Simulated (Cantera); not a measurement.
A closed system holds: 1 mol CO, 0.45 mol NH₃, held at 900 K and 3.08 Torr.

These are equilibrium values from Cantera (NASA tables, ideal gas, pure condensed phases), not measurements of a reactor. Candidate condensed phases: C, C₆H₆, C₇H₈, C₈H₁₈, H₂O; 136 gas species. Equilibrium is a limit: real reactors are often held back by kinetics, nucleation or transport.

Base state: CO 0.517, H₂ 0.356, N₂ 0.119, CO₂ 0.00611, H₂O 0.00183, CH₄ 0.000162 (mole fractions); condensed: C(graphite).

What changes in the equilibrium state with this change: pressure from 3.08 Torr to 17300 Torr?


```csv
species,before,after
H₂O,0.00183,0.288
CO₂,0.00611,0.267
N₂,0.119,0.195
CO,0.517,0.0456
CH₄,0.000162,0.0918
H₂,0.356,0.113
NH₃,3.64e-7,0.000467
"C(graphite), mol",0.0147,0.534
```

What changes in the equilibrium state with this change: temperature from 900 K to 1950 K?


```json
[
 {"species": "CO", "before": "0.517", "after": "0.524"},
 {"species": "H₂", "before": "0.356", "after": "0.348"},
 {"species": "N₂", "before": "0.119", "after": "0.118"},
 {"species": "H", "before": "1.09e-9", "after": "0.0106"},
 {"species": "CH₄", "before": "0.000162", "after": "1.81e-9"},
 {"species": "CO₂", "before": "0.00611", "after": "4.90e-6"},
 {"species": "H₂O", "before": "0.00183", "after": "1.43e-5"},
 {"species": "C(graphite), mol", "before": "0.0147", "after": "0"}
]
```
